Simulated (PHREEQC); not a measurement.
BaCl2 is added in steps, without added water, to 1 kg of water holding 150 mmol/kgw HF, 31 mmol/kgw CsF and 3.8 mmol/kgw H2SO4, at 25 °C. O2 is buffered at 0.21 atm. The system is closed to CO2. The run lets Barite, BaF2 precipitate or redissolve, and no other solid.

Base run: PHREEQC, ion-association model, wateq4f.dat. Each further column changes one thing. The table gives pH.

| BaCl2 added (mol) | base | H2SO4 from 0.0038 to 0.0019 mol/kgw | H2SO4 left out | H2SO4 from 0.0038 to 0.00038 mol/kgw | no solid may form |
|---|---|---|---|---|---|
| 0 | 2.42 | 2.48 | 2.53 | 2.52 | 2.42 |
| 0.05625 | 2.22 | 2.22 | 2.23 | 2.23 | (withheld) |
| 0.1013 | 2.11 | 2.12 | 2.13 | 2.13 | (withheld) |
| 0.1575 | 2.04 | 2.04 | 2.05 | 2.05 | (withheld) |
| 0.2025 | 1.99 | 2.00 | 2.01 | 2.00 | (withheld) |
| 0.2587 | 1.94 | 1.95 | 1.96 | 1.96 | (withheld) |
| 0.3038 | 1.91 | 1.92 | 1.93 | 1.93 | (withheld) |
| 0.36 | 1.88 | 1.89 | 1.89 | 1.89 | 2.22 |

Task: Some entries are withheld; supply them.

Result: 
- 0.05625, no solid may form: 2.35
- 0.1013, no solid may form: 2.32
- 0.1575, no solid may form: 2.30
- 0.2025, no solid may form: 2.28
- 0.2587, no solid may form: 2.25
- 0.3038, no solid may form: 2.24

The ionic strength passes 0.7 mol/kgw, the rough limit of the ion-association models, in part of: base; H2SO4 from 0.0038 to 0.0019 mol/kgw; H2SO4 left out; H2SO4 from 0.0038 to 0.00038 mol/kgw; no solid may form. wateq4f.dat counts part of the HF as a dimer, H2F2, which phreeqc.dat doesn't know; its constant is uncertain. In at least one series the solution becomes supersaturated in solids that the run did not let form, among them Barite, BaF2. Solids allowed in the column 'H2SO4 left out': BaF2.
